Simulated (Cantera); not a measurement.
An adiabatic, constant-pressure homogeneous reactor starts with 3.38 % C2H4, 20.3 % O2, 76.4 % N2, at 1675 K and 233 Torr.

Detailed kinetics in Cantera: GRI-Mech 3.0 (53 species, 325 reactions). GRI-Mech 3.0 was tuned for natural gas; its chemistry of ethylene as a main component is partial and can be far from experiment.

Question: Predict: time of steepest temperature rise; temperature at 7.00 s; equilibrium temperature; x(O2) at 7.00 s; x(CO) at 7.00 s; x(N2O) at 7.00 s.

Answer: 
```
Quantity                                                            Result
---------------------------------  ---------------------------------------
time of steepest temperature rise                                  70.0 µs
temperature at 7.00 s                                               2533 K
equilibrium temperature                                             2533 K
x(O2) at 7.00 s                      0.0924 (gas-phase equilibrium 0.0924)
x(CO) at 7.00 s                      0.0137 (gas-phase equilibrium 0.0137)
x(N2O) at 7.00 s                   4.72e-7 (gas-phase equilibrium 4.72e-7)
```
